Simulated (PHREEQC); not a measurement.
PHREEQC input (ion-association model, phreeqc.dat):

```
SOLUTION 1
  temp 35
  units mol/kgw
  pH 7 charge
  F 0.3636
  Na 0.0036
  C(4) 1 CO2(g) -3.4
END
```

Output:

```
Initial solution 1.

-----------------------------Solution composition------------------------------

	Elements           Molality       Moles

	C(4)              1.049e-05   1.049e-05  Equilibrium with CO2(g)
	F                 3.636e-01   3.636e-01
	Na                3.600e-03   3.600e-03

----------------------------Description of solution----------------------------

                                       pH  =   1.714      Charge balance
                                       pe  =   4.000
    Specific Conductance (µS/cm,  35°C)  = 9408
                        Density (g/cm³)  =   0.99689
                               Volume (L)  =   1.01049
                        Activity of water  =   0.994
                 Ionic strength (mol/kgw)  =   2.556e-02
                       Mass of water (kg)  =   1.000e+00
                 Total alkalinity (eq/kg)  =  -3.600e-01
                       Total CO2 (mol/kg)  =   1.049e-05
                       Temperature (°C)  =  35.00
                  Electrical balance (eq)  =  -9.356e-15
 Percent error, 100*(Cat-|An|)/(Cat+|An|)  =  -0.00
                               Iterations  =  16
                                  Total H  = 1.113724e+02
                                  Total O  = 5.550624e+01

----------------------------Distribution of species----------------------------

                                               Log       Log       Log    mole V
   Species          Molality    Activity  Molality  Activity     Gamma  cm³/mol

   H+              2.197e-02   1.930e-02    -1.658    -1.714    -0.056      0.00
   OH-             1.265e-12   1.076e-12   -11.898   -11.968    -0.070     -3.68
   H2O             5.551e+01   9.936e-01     1.744    -0.003     0.000     18.12
C(4)          1.049e-05
   CO2             1.049e-05   1.055e-05    -4.979    -4.977     0.003     34.92
   HCO3-           3.085e-10   2.658e-10    -9.511    -9.575    -0.065     25.45
   (CO2)2          2.773e-12   2.789e-12   -11.557   -11.554     0.003     69.83
   NaHCO3          4.329e-13   4.354e-13   -12.364   -12.361     0.003      1.80
   CO3-2           1.397e-18   7.704e-19   -17.855   -18.113    -0.258     -4.33
   NaCO3-          8.401e-20   7.190e-20   -19.076   -19.143    -0.068     -0.10
F             3.636e-01
   HF              3.235e-01   3.254e-01    -0.490    -0.488     0.003     12.90
   HF2-            1.457e-02   1.247e-02    -1.837    -1.904    -0.068     22.54
   F-              1.099e-02   9.353e-03    -1.959    -2.029    -0.070     -1.16
   NaF             1.646e-05   1.656e-05    -4.783    -4.781     0.003      7.59
H(0)          4.763e-15
   H2              2.382e-15   2.396e-15   -14.623   -14.621     0.003     28.60
Na            3.600e-03
   Na+             3.584e-03   3.077e-03    -2.446    -2.512    -0.066     -0.84
   NaF             1.646e-05   1.656e-05    -4.783    -4.781     0.003      7.59
   NaHCO3          4.329e-13   4.354e-13   -12.364   -12.361     0.003      1.80
   NaCO3-          8.401e-20   7.190e-20   -19.076   -19.143    -0.068     -0.10
   NaOH            3.292e-25   3.312e-25   -24.482   -24.480     0.003     (0)
O(0)          0.000e+00
   O2              0.000e+00   0.000e+00   -60.024   -60.022     0.003     31.10

------------------------------Saturation indices-------------------------------

  Phase               SI** log IAP   log K(308 K,   1 atm)

  CO2(g)           -3.40     -4.98   -1.58  CO2	 Pressure   0.0 atm, phi 1.000
  H2(g)           -11.50    -14.62   -3.12  H2
  H2O(g)           -1.26     -0.00    1.26  H2O
  O2(g)           -57.06    -60.02   -2.96  O2

**For a gas, SI = log10(fugacity). Fugacity = pressure * phi / 1 atm.
  For ideal gases, phi = 1.
```

No solid was allowed to form. Rows of some solids may be left out of the saturation table. The pe isn't typed and stays at its default of 4, so the indices of metals, sulfur and redox gases mean little. The printed conductance leaves out ions that have no diffusion coefficient in the database. Solids whose constants lack an enthalpy keep their 25 °C log K in the table.
